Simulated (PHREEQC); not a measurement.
Nickel, zinc or cadmium bath (model solution)

Solution (20 °C): 0.011 mol/kgw CdCl2, 0.0001 mol/kgw KCl and 0.13 mol/kgw NiCl2. Closed to the air; pH follows from the charge balance.

Computed with PHREEQC (ion-association model, wateq4f.dat).

### Question
Give the saturation index SI = log(IAP/K) of Ni(OH)2 (Ni(OH)2), CdOHCl (CdOHCl), before anything precipitates. Which could form?

### Answer
Ni(OH)2 -0.58; CdOHCl -2.23. All of them are undersaturated. (pH 5.68.)

A positive SI says that a solid can form, not how fast.
